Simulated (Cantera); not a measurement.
Source: NASA polynomial tables (part measured, part estimated), evaluated in Cantera. Values are per mole of reaction as written; species without (g) are pure solids or liquids, kept so even where they would boil at 1 bar.

4 Cr + 2 N2O(g) ⇌ O2(g) + 4 CrN, with ΔH° = -632.3 kJ and ΔS° = -180.1 J/K at 300 K.

**Question.** How far is the shortcut ΔG° ≈ ΔH°(300 K) − T·ΔS°(300 K) from the full temperature-dependent value at 1148, 1198, 1248, 1298, 1348, 1398, 1448, 1498, 1548 K?

**Answer.** 
| T (K) | shortcut (kJ) | full (kJ) | difference (kJ) | difference in log10 K |
|---|---|---|---|---|
| 1148 | -425.5 | -449.6 | 24.1 | -1.09 |
| 1198 | -416.5 | -442.4 | 25.9 | -1.13 |
| 1248 | -407.5 | -435.3 | 27.8 | -1.16 |
| 1298 | -398.5 | -428.2 | 29.7 | -1.19 |
| 1348 | -389.5 | -421.0 | 31.5 | -1.22 |
| 1398 | -380.5 | -413.8 | 33.4 | -1.25 |
| 1448 | -371.5 | -406.6 | 35.2 | -1.27 |
| 1498 | -362.5 | -399.4 | 36.9 | -1.29 |
| 1548 | -353.5 | -392.2 | 38.7 | -1.31 |
The shortcut ignores the heat-capacity change of the reaction.
